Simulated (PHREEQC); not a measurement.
Part of a PHREEQC output (ion-association model, wateq4f.dat) (species under 1e-09 mol/kgw left out):

```
Initial solution 1.

-----------------------------Solution composition------------------------------

	Elements           Molality       Moles

	Ca                1.500e-01   1.500e-01
	Cl                3.000e-01   3.000e-01
	Na                2.200e-02   2.200e-02
	P                 3.400e-05   3.400e-05
	Se(6)             1.100e-02   1.100e-02

----------------------------Description of solution----------------------------

                                       pH  =   4.637      Charge balance
                                       pe  =   4.000
                        Activity of water  =   0.992
                 Ionic strength (mol/kgw)  =   4.830e-01
                       Mass of water (kg)  =   1.000e+00
                 Total alkalinity (eq/kg)  =  -3.400e-05
                       Temperature (°C)  =  25.00
                  Electrical balance (eq)  =   1.214e-16
 Percent error, 100*(Cat-|An|)/(Cat+|An|)  =   0.00
                               Iterations  =  10
                                  Total H  = 1.110125e+02
                                  Total O  = 5.555035e+01

----------------------------Distribution of species----------------------------

                                               Log       Log       Log    mole V
   Species          Molality    Activity  Molality  Activity     Gamma  cm³/mol

   H+              3.015e-05   2.308e-05    -4.521    -4.637    -0.116      0.00
   H2O             5.551e+01   9.918e-01     1.744    -0.004     0.000     18.07
Ca            1.500e-01
   Ca+2            1.500e-01   3.923e-02    -0.824    -1.406    -0.582     (0)
   CaH2PO4+        1.664e-05   1.155e-05    -4.779    -4.937    -0.159     (0)
   CaHPO4          5.957e-07   6.657e-07    -6.225    -6.177     0.048     (0)
Cl            3.000e-01
   Cl-             3.000e-01   1.938e-01    -0.523    -0.713    -0.190     (0)
Na            2.200e-02
   Na+             2.200e-02   1.561e-02    -1.658    -1.807    -0.149     (0)
   NaHPO4-         1.358e-09   9.420e-10    -8.867    -9.026    -0.159     (0)
P             3.400e-05
   CaH2PO4+        1.664e-05   1.155e-05    -4.779    -4.937    -0.159     (0)
   H2PO4-          1.658e-05   1.150e-05    -4.780    -4.939    -0.159     (0)
   CaHPO4          5.957e-07   6.657e-07    -6.225    -6.177     0.048     (0)
   HPO4-2          1.421e-07   3.095e-08    -6.847    -7.509    -0.662     (0)
   H3PO4           3.498e-08   3.909e-08    -7.456    -7.408     0.048     (0)
   NaHPO4-         1.358e-09   9.420e-10    -8.867    -9.026    -0.159     (0)
Se(6)         1.100e-02
   SeO4-2          1.100e-02   3.165e-03    -1.959    -2.500    -0.541     (0)
   HSeO4-          4.558e-06   3.338e-06    -5.341    -5.476    -0.135     (0)

------------------------------Saturation indices-------------------------------

  Phase               SI** log IAP   log K(298 K,   1 atm)

  H2(g)           -17.27    -20.42   -3.15  H2
  H2O(g)           -1.51     -0.00    1.51  H2O
  Halite           -4.10     -2.52    1.58  NaCl
  Hydroxyapatite   -7.60    -11.02   -3.42  Ca5(PO4)3OH
  O2(g)           -48.65    -51.54   -2.89  O2
  Portlandite     -14.94      7.86   22.80  Ca(OH)2

**For a gas, SI = log10(fugacity). Fugacity = pressure * phi / 1 atm.
  For ideal gases, phi = 1.
```

Task: What share of the P does its main species hold, and what mean charge does dissolved P carry?

Result: CaH2PO4+ holds 49 % of the P; over all its species the charge per P is -0.01.

Precipitation was switched off in this run. H3PO4, which wateq4f.dat lacks, is added to it with the constant of phreeqc.dat. Rows of some solids may be left out of the saturation table. The pe isn't typed and stays at its default of 4, so the indices of metals, sulfur and redox gases mean little.
